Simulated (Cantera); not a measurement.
Adiabatic ignition

An adiabatic, constant-pressure homogeneous reactor starts with C2H4 : O2 : N2 = 1 : 4.92 : 16.7 (molar parts), at 1625 K and 270000 Pa.

Model: GRI-Mech 3.0 (53 species, 325 reactions), integrated in Cantera. GRI-Mech 3.0 was tuned for natural gas; its chemistry of ethylene as a main component is partial and can be far from experiment.

| t (s) | T (K) | x C2H4 | x O2 | x H2O2 | x C2H6 | x H2 | x O |
|---|---|---|---|---|---|---|---|
| 7.00e-6 | 1651 | 0.0378 | 0.210 | 4.76e-5 | 1.66e-5 | 0.00207 | 0.000364 |
| 2.03e-5 | 2468 | <1e-12 | 0.0883 | 2.49e-7 | <1e-12 | 0.00650 | 0.0222 |
| 5.91e-5 | 2705 | <1e-12 | 0.0866 | 3.01e-7 | <1e-12 | 0.00395 | 0.0119 |
| 0.000172 | 2776 | <1e-12 | 0.0848 | 4.22e-7 | <1e-12 | 0.00311 | 0.00891 |
| 0.000499 | 2771 | <1e-12 | 0.0823 | 4.15e-7 | <1e-12 | 0.00308 | 0.00852 |
| 0.00145 | 2762 | <1e-12 | 0.0785 | 4.02e-7 | <1e-12 | 0.00305 | 0.00800 |
| 0.00421 | 2757 | <1e-12 | 0.0769 | 3.96e-7 | <1e-12 | 0.00303 | 0.00778 |
| 0.0122 | 2757 | <1e-12 | 0.0769 | 3.95e-7 | <1e-12 | 0.00303 | 0.00777 |
| 0.0355 | 2757 | <1e-12 | 0.0769 | 3.95e-7 | <1e-12 | 0.00303 | 0.00777 |
| 0.103 | 2757 | <1e-12 | 0.0769 | 3.95e-7 | <1e-12 | 0.00303 | 0.00777 |
| 0.300 | 2757 | <1e-12 | 0.0769 | 3.95e-7 | <1e-12 | 0.00303 | 0.00777 |
x: mole fraction; the columns are a selection and need not sum to one.

```json
{
 "time_of_steepest_temperature_rise": "9.47 µs",
 "temperature at 0.300 s": "2757 K",
 "equilibrium_temperature": "2757 K",
 "x(C2H4) at 0.300 s": "<1e-12 (gas-phase equilibrium <1e-12)",
 "x(O2) at 0.300 s": "0.0769 (gas-phase equilibrium 0.0769)",
 "x(H2O2) at 0.300 s": "3.95e-7 (gas-phase equilibrium 3.95e-7)"
}
```
